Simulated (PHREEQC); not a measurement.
PHREEQC input (ion-association model, phreeqc.dat):

```
SOLUTION 1
  temp 10
  units mol/kgw
  pH 7 charge
  Cl 1.2
  N(-3) 1.2
  Na 0.36
END
```

Output:

```
Initial solution 1.

-----------------------------Solution composition------------------------------

	Elements           Molality       Moles

	Cl                1.200e+00   1.200e+00
	N(-3)             1.200e+00   1.200e+00
	Na                3.600e-01   3.600e-01

----------------------------Description of solution----------------------------

                                       pH  =   9.770      Charge balance
                                       pe  =   4.000
    Specific Conductance (µS/cm,  10°C)  = 71921
                        Density (g/cm³)  =   1.02543
                               Volume (L)  =   1.04552
                        Activity of water  =   0.953
                 Ionic strength (mol/kgw)  =   1.200e+00
                       Mass of water (kg)  =   1.000e+00
                 Total alkalinity (eq/kg)  =   3.600e-01
                       Temperature (°C)  =  10.00
                  Electrical balance (eq)  =   4.924e-13
 Percent error, 100*(Cat-|An|)/(Cat+|An|)  =   0.00
                               Iterations  =   5
                                  Total H  = 1.154525e+02
                                  Total O  = 5.550625e+01

----------------------------Distribution of species----------------------------

                                               Log       Log       Log    mole V
   Species          Molality    Activity  Molality  Activity     Gamma  cm³/mol

   OH-             2.883e-05   1.650e-05    -4.540    -4.783    -0.242     -2.83
   H+              2.289e-10   1.699e-10    -9.640    -9.770    -0.129      0.00
   H2O             5.551e+01   9.531e-01     1.744    -0.021     0.000     18.02
Cl            1.200e+00
   Cl-             1.200e+00   7.280e-01     0.079    -0.138    -0.217     18.28
H(0)          3.629e-31
   H2              1.815e-31   2.392e-31   -30.741   -30.621     0.120     28.63
N(-3)         1.200e+00
   NH4+            8.400e-01   4.327e-01    -0.076    -0.364    -0.288     18.06
   NH3             3.600e-01   4.745e-01    -0.444    -0.324     0.120     23.51
Na            3.600e-01
   Na+             3.600e-01   2.709e-01    -0.444    -0.567    -0.124     -0.99
   NaOH            3.391e-16   4.470e-16   -15.470   -15.350     0.120     (0)
O(0)          8.024e-37
   O2              4.012e-37   5.289e-37   -36.397   -36.277     0.120     28.95

------------------------------Saturation indices-------------------------------

  Phase               SI** log IAP   log K(283 K,   1 atm)

  H2(g)           -27.57    -30.62   -3.05  H2
  H2O(g)           -1.93     -0.02    1.91  H2O
  Halite           -2.26     -0.71    1.56  NaCl
  NH3(g)           -2.45     -0.32    2.13  NH3
  O2(g)           -33.51    -36.28   -2.77  O2

**For a gas, SI = log10(fugacity). Fugacity = pressure * phi / 1 atm.
  For ideal gases, phi = 1.
```

This is a speciation only: nothing precipitates in the calculation. Caution: at this ionic strength the ion-association model is outside its range; a Pitzer model would be the better tool where its parameters exist. Away from 25 °C the constants follow the database's enthalpies or fits; those with neither stay at their 25 °C values. Rows of some solids may be left out of the saturation table. The pe isn't typed and stays at its default of 4, so the indices of metals, sulfur and redox gases mean little. Solids whose constants lack an enthalpy keep their 25 °C log K in the table.
